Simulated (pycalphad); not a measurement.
All values are pycalphad results on the COST 507 light-alloy database (1999) (1 atm), not direct measurements. No gas phase is included, though pure Mn would boil below 2350 K. The database dates from 1999; later assessments differ in places, in temperatures and in the compounds included. Diffusion is slow at the low end, where real alloys seldom reach equilibrium.

Molar enthalpy of Si-9.04Mn (at.%) in equilibrium (SER reference):

| T (K) | H (kJ/mol) | phases |
|---|---|---|
| 2350 | 96.85 | LIQUID |
| 2270 | 94.53 | LIQUID |
| 2190 | 92.20 | LIQUID |
| 2110 | 89.88 | LIQUID |
| 2030 | 87.55 | LIQUID |
| 1950 | 85.22 | LIQUID |
| 1870 | 82.90 | LIQUID |
| 1790 | 80.57 | LIQUID |
| 1710 | 78.24 | LIQUID |
| 1670 | 77.08 | LIQUID |
| 1630 | 68.81 | LIQUID + DIAMOND_A4 |
| 1550 | 43.52 | DIAMOND_A4 + LIQUID |
| 1470 | 36.08 | DIAMOND_A4 + LIQUID |
| 1390 | 22.27 | DIAMOND_A4 + MN11SI19 |
| 1350 | 21.15 | DIAMOND_A4 + MN11SI19 |
| 1310 | 20.04 | DIAMOND_A4 + MN11SI19 |
| 1230 | 17.85 | DIAMOND_A4 + MN11SI19 |
| 1150 | 15.69 | DIAMOND_A4 + MN11SI19 |
| 1070 | 13.57 | DIAMOND_A4 + MN11SI19 |
| 990 | 11.48 | DIAMOND_A4 + MN11SI19 |
| 910 | 9.43 | DIAMOND_A4 + MN11SI19 |
| 830 | 7.42 | DIAMOND_A4 + MN11SI19 |
| 750 | 5.44 | DIAMOND_A4 + MN11SI19 |
| 670 | 3.50 | DIAMOND_A4 + MN11SI19 |
| 590 | 1.60 | DIAMOND_A4 + MN11SI19 |
| 510 | -0.27 | DIAMOND_A4 + MN11SI19 |

Cooling from 1670 K to 1390 K, across the freezing range, releases 54.8 kJ/mol, or 1800 J/g. The slope is 29 J/(mol K) in the liquid and 28 J/(mol K) just below the solidus, where it includes any heat of precipitation. Liquidus 1639 K, solidus 1417 K. Changes were sought between steps of 40 K, so a narrower field can be missed.

Database names, with the compositions (at.%) that they take in these runs: MN11SI19: Si 63 Mn 37. DIAMOND_A4 is diamond (Si).
